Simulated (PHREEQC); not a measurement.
PHREEQC input (ion-association model, wateq4f.dat):

```
SOLUTION 1
  temp 20
  units mol/kgw
  pH 7 charge
  N(5) 0.04884
  Cu(2) 0.024
  B 0.000164
END
```

Output (species under 1e-10 mol/kgw left out):

```
Initial solution 1.

-----------------------------Solution composition------------------------------

	Elements           Molality       Moles

	B                 1.640e-04   1.640e-04
	Cu(2)             2.400e-02   2.400e-02
	N(5)              4.884e-02   4.884e-02

----------------------------Description of solution----------------------------

                                       pH  =   3.152      Charge balance
                                       pe  =   4.000
                        Activity of water  =   0.999
                 Ionic strength (mol/kgw)  =   7.284e-02
                       Mass of water (kg)  =   1.000e+00
                 Total alkalinity (eq/kg)  =  -8.400e-04
                       Temperature (°C)  =  20.00
                  Electrical balance (eq)  =   2.940e-11
 Percent error, 100*(Cat-|An|)/(Cat+|An|)  =   0.00
                               Iterations  =   8
                                  Total H  = 1.110138e+02
                                  Total O  = 5.565323e+01

----------------------------Distribution of species----------------------------

                                               Log       Log       Log    mole V
   Species          Molality    Activity  Molality  Activity     Gamma  cm³/mol

   H+              8.402e-04   7.053e-04    -3.076    -3.152    -0.076      0.00
   H2O             5.551e+01   9.987e-01     1.744    -0.001     0.000     18.05
B             1.640e-04
   H3BO3           1.640e-04   1.668e-04    -3.785    -3.778     0.007     (0)
   H2BO3-          1.604e-10   1.240e-10    -9.795    -9.907    -0.112     (0)
Cu(2)         2.400e-02
   Cu+2            2.400e-02   1.056e-02    -1.620    -1.976    -0.357     (0)
   CuOH+           1.885e-07   1.495e-07    -6.725    -6.825    -0.101     (0)
   Cu2(OH)2+2      1.434e-08   5.901e-09    -7.843    -8.229    -0.386     (0)
   Cu(OH)2         4.349e-10   4.422e-10    -9.362    -9.354     0.007     (0)
N(5)          4.884e-02
   NO3-            4.884e-02   3.810e-02    -1.311    -1.419    -0.108     (0)

------------------------------Saturation indices-------------------------------

  Phase               SI** log IAP   log K(293 K,   1 atm)

  Cu(OH)2          -4.51      4.33    8.83  Cu(OH)2
  Cu2(OH)3NO3      -5.38      4.08    9.46  Cu2(OH)3NO3
  H2(g)           -14.30    -17.43   -3.13  H2
  H2O(g)           -1.64     -0.00    1.64  H2O
  O2(g)           -56.31    -59.16   -2.85  O2
  Tenorite         -3.48      4.33    7.81  CuO

**For a gas, SI = log10(fugacity). Fugacity = pressure * phi / 1 atm.
  For ideal gases, phi = 1.
```

No solid was allowed to form. Rows of some solids may be left out of the saturation table. The pe isn't typed and stays at its default of 4, so the indices of metals, sulfur and redox gases mean little.
